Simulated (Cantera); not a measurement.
Input: 1 mol SiH2Cl2, a varied amount of C3H8, 260 mol H2, held at 3200 Pa.

Equilibrium computed with Cantera from the NASA thermochemical tables; the gas is ideal and each condensed phase is pure. Candidate condensed phases: C, C6H6, C7H8, C8H18, Si, SiC; 109 gas species. Mutual solubility and eutectic melting of coexisting phases are not modelled. The tables' values for SiCl3 are old estimates. Rates play no part.

Q: What condenses at these points (T in K, n(C3H8) in mol): (1675, 0.056); (2125, 0.056); (2425, 0.14); (1825, 0.12); (1675, 0.048); (2275, 0.09)?

A: 
```csv
T (K),n(C3H8) in mol,condensed phases,Si condensed (%)
1675,0.056,Si + SiC,94.1
2125,0.056,SiC,10.7
2425,0.14,gas only,0.0
1825,0.12,Si + SiC,89.9
1675,0.048,Si + SiC,94.1
2275,0.09,gas only,0.0
```
